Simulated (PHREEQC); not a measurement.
Part of a PHREEQC output (Pitzer model, pitzer.dat) (species under 1e-09 mol/kgw left out):

```
Initial solution 1.

-----------------------------Solution composition------------------------------

	Elements           Molality       Moles

	Br                8.500e-05   8.500e-05
	C(4)              2.300e-03   2.300e-03
	K                 2.847e-01   2.847e-01
	S(6)              1.400e-01   1.400e-01

----------------------------Description of solution----------------------------

                                       pH  =  10.491      Charge balance
                                       pe  =   4.000
    Specific Conductance (µS/cm,  25°C)  = 27298
                        Density (g/cm³)  =   1.01646
                               Volume (L)  =   1.00814
                        Activity of water  =   0.994
                 Ionic strength (mol/kgw)  =   4.265e-01
                       Mass of water (kg)  =   1.000e+00
                 Total alkalinity (eq/kg)  =   4.600e-03
                       Total CO2 (mol/kg)  =   2.300e-03
                       Temperature (°C)  =  25.00
                  Electrical balance (eq)  =  -8.159e-10
 Percent error, 100*(Cat-|An|)/(Cat+|An|)  =  -0.00
                               Iterations  =  13
                         Gamma iterations  =   3
                      Osmotic coefficient  =   0.75985
                         Density of water  =   0.99704
                                  Total H  = 1.110133e+02
                                  Total O  = 5.607356e+01

----------------------------Distribution of species----------------------------

                                                    MacInnes  MacInnes
                                MacInnes       Log       Log       Log    mole V
   Species          Molality    Activity  Molality  Activity     Gamma  cm³/mol

   OH-             4.441e-04   3.113e-04    -3.353    -3.507    -0.154     -3.06
   H2O             5.551e+01   9.942e-01     1.744    -0.003     0.000     18.07
Br            8.500e-05
   Br-             8.500e-05   5.604e-05    -4.071    -4.252    -0.181     25.20
C(4)          2.300e-03
   CO3-2           1.856e-03   4.121e-04    -2.731    -3.385    -0.654     -1.17
   HCO3-           4.440e-04   2.909e-04    -3.353    -3.536    -0.184     26.04
   CO2             1.975e-08   2.076e-08    -7.704    -7.683     0.022     34.43
K             2.847e-01
   K+              2.847e-01   1.697e-01    -0.546    -0.770    -0.225      9.51
S(6)          1.400e-01
   SO4-2           1.400e-01   2.445e-02    -0.854    -1.612    -0.758     17.53

------------------------------Saturation indices-------------------------------

  Phase               SI** log IAP   log K(298 K,   1 atm)

  Arcanite         -1.27     -3.15   -1.88  K2SO4
  CO2(g)           -6.21     -7.68   -1.47  CO2
  H2O(g)           -1.51     -0.00    1.50  H2O
  Kalicinite       -4.71    -14.65   -9.94  KHCO3
  Misenite        -69.58    -80.39  -10.81  K8H6(SO4)7

**For a gas, SI = log10(fugacity). Fugacity = pressure * phi / 1 atm.
  For ideal gases, phi = 1.
```

What share of the C does its main species hold, and what mean charge does dissolved C carry?

CO3-2 holds 81 % of the C; over all its species the charge per C is -1.81.

This is a speciation only: nothing precipitates in the calculation. Rows of some solids may be left out of the saturation table. The pe isn't typed and stays at its default of 4, so the indices of metals, sulfur and redox gases mean little.
